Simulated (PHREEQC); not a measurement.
A PHREEQC input (ion-association model, wateq4f.dat):

```
SOLUTION 1
  temp 20
  units mg/L
  pH 12.5
  pe 12.3
  Na 1.04
  K 0.00205
  Ca 2.26
  Mg 0.947
  Cl 6.57
  S(6) 0.32 as SO4
  Alkalinity 2.79 as HCO3
  Si 0.00449 as SiO2
  Ba 0.355
  Ni 0.00258
  Sr 0.0754
  Zn 0.129
  Pb 0.952
END
USE solution 1
EQUILIBRIUM_PHASES 1
  Quartz 0 0.5
  Celestite 0 0
  CO2(g) -2.5 10
END
```

It stops with these messages:

```
WARNING: Maximum iterations exceeded, 100
WARNING: Maximum iterations exceeded, 100
WARNING: The program has failed to converge to a numerical solution.
ERROR:           Alkalinity has not converged. Total: 4.574870e-05	Calculated: 1.257472e-05	Residual: 3.317398e-05
ERROR: Is non-carbonate alkalinity greater than total alkalinity?
ERROR:                   Ba has not converged. Total: 2.586257e-06	Calculated: 1.439401e-06	Residual: 1.146856e-06
ERROR:                   Ca has not converged. Total: 5.641844e-05	Calculated: 2.511447e-05	Residual: 3.130397e-05
ERROR:                   Cl has not converged. Total: 1.854184e-04	Calculated: 1.829779e-04	Residual: 2.440411e-06
ERROR:                    K has not converged. Total: 5.245601e-08	Calculated: 5.176603e-08	Residual: 6.899821e-10
ERROR:                   Mg has not converged. Total: 3.897352e-05	Calculated: 4.459702e-06	Residual: 3.451382e-05
ERROR:                   Na has not converged. Total: 4.526250e-05	Calculated: 4.470280e-05	Residual: 5.596943e-07
ERROR:                   Ni has not converged. Total: 4.396914e-08	Calculated: 4.212028e-10	Residual: 4.354794e-08
ERROR:                   Pb has not converged. Total: 4.597360e-06	Calculated: 2.013970e-07	Residual: 4.395963e-06
ERROR:                 S(6) has not converged. Total: 3.332957e-06	Calculated: 1.982484e-06	Residual: 1.350473e-06
ERROR:                   Si has not converged. Total: 7.476971e-08	Calculated: 6.141260e-08	Residual: 1.335711e-08
ERROR:                   Sr has not converged. Total: 8.610105e-07	Calculated: 4.689146e-07	Residual: 3.920959e-07
ERROR:                   Zn has not converged. Total: 1.974475e-06	Calculated: 1.177653e-07	Residual: 1.856709e-06
ERROR:               A(H2O) Activity of water has not converged. 	Residual: 1.600055e+01
ERROR: Model failed to converge for initial solution  1.
```

Question: Find the cause and the fix.

Answer: The fault: pH typed as 12.5 with the alkalinity kept. The line should read `pH 6.88` where the input has `pH 12.5`. With the mend the run ends at pH 5.95 and ionic strength 0.000356 mol/kgw.
